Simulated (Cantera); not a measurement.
# Stirred combustor or abatement burner

A perfectly stirred reactor is fed with C2H4 : O2 : N2 : CO2 = 1 : 2.5 : 9.4 : 0.26 (molar parts), equivalence ratio 1.2, at 0.730 atm; it is adiabatic with a 600 K inlet, and is followed from long to short residence time, starting on the burning branch (τ in s: 0.072, 0.034, 0.016, 0.0072, 0.0034, 0.0016, 0.00073, 0.00034, 0.00016, 7.3e-05, 3.4e-05, 1.6e-05).

Model: GRI-Mech 3.0 (53 species, 325 reactions), integrated in Cantera. GRI-Mech 3.0 was tuned for natural gas; its chemistry of ethylene as a main component is partial and can be far from experiment.

| τ (s) | T (K) | x C2H4 | x O2 | x CO2 | x H2O | x CH2O | x N2O | x H2O2 |
|---|---|---|---|---|---|---|---|---|
| 0.072 | 2447 | 1.04e-6 | 0.00328 | 0.0956 | 0.125 | 2.18e-7 | 1.02e-7 | 3.99e-8 |
| 0.034 | 2432 | 2.04e-6 | 0.00389 | 0.0946 | 0.125 | 4.00e-7 | 1.01e-7 | 4.27e-8 |
| 0.016 | 2408 | 3.84e-6 | 0.00488 | 0.0930 | 0.123 | 6.92e-7 | 9.62e-8 | 4.69e-8 |
| 0.0072 | 2368 | 7.31e-6 | 0.00642 | 0.0905 | 0.120 | 1.17e-6 | 8.57e-8 | 5.31e-8 |
| 0.0034 | 2320 | 1.33e-5 | 0.00823 | 0.0876 | 0.118 | 1.90e-6 | 7.44e-8 | 6.14e-8 |
| 0.0016 | 2264 | 2.46e-5 | 0.0102 | 0.0845 | 0.114 | 3.15e-6 | 6.55e-8 | 7.31e-8 |
| 0.00073 | 2206 | 4.84e-5 | 0.0124 | 0.0813 | 0.111 | 5.63e-6 | 5.97e-8 | 8.87e-8 |
| 0.00034 | 2153 | 9.86e-5 | 0.0146 | 0.0782 | 0.108 | 1.06e-5 | 5.66e-8 | 1.07e-7 |
| 0.00016 | 2104 | 0.000212 | 0.0175 | 0.0743 | 0.106 | 2.15e-5 | 5.47e-8 | 1.29e-7 |
| 7.3e-5 | 2043 | 0.000528 | 0.0230 | 0.0673 | 0.104 | 4.96e-5 | 5.24e-8 | 1.68e-7 |
| 3.4e-5 | 1916 | 0.00187 | 0.0378 | 0.0523 | 0.0996 | 0.000148 | 4.19e-8 | 3.13e-7 |
| 1.6e-5 | 600 | 0.0760 | 0.190 | 0.0198 | <1e-12 | <1e-12 | <1e-12 | <1e-12 |
x: mole fraction; the columns are a selection and need not sum to one.
